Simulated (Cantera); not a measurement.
A closed system holds: 1 mol CHF3, 0.22 mol Si, held at 1152 °C and 0.0173 Torr.

Method: chemical equilibrium by Gibbs-energy minimisation in Cantera with the NASA 1993 tables (ideal gas, pure condensed phases). Candidate condensed phases: C, C6H6, C7H8, C8H18, Si, SiC; 113 gas species. Gases not in the tables: C2F6 and larger saturated fluorocarbons. Equilibrium is a limit: real reactors are often held back by kinetics, nucleation or transport.

Base state: HF 0.666, CF4 0.186, SiF4 0.146, CF2 0.00118, F 0.00102, CF3 4.91e-5 (mole fractions); condensed: C(graphite).

Problem. What changes in the equilibrium state with this change: pressure from 0.0173 Torr to 7.50 Torr?

Solution. 
```tsv
species	before	after
HF	0.666	0.667
CF4	0.186	0.187
SiF4	0.146	0.147
CF2	0.00118	5.67e-5
F	0.00102	1.08e-5
CF3	4.91e-5	1.08e-5
C(graphite), mol	0.719	0.720
```

Problem. What changes in the equilibrium state with this change: CHF3 replaced by CH3Cl?

Solution. 
```csv
species,before,after
H2,<1e-9,0.507
HCl,0,0.484
SiCl2,0,0.00745
HF,0.666,0
CF4,0.186,0
SiF4,0.146,0
CF2,0.00118,0
F,0.00102,0
Cl,0,0.000791
SiCl3,0,0.000101
H,2.04e-8,0.00101
"C(graphite), mol",0.719,0.795
"SiC(s), mol",0,0.205
```
The tables' values for SiCl3 are old estimates; treat these amounts as uncertain.
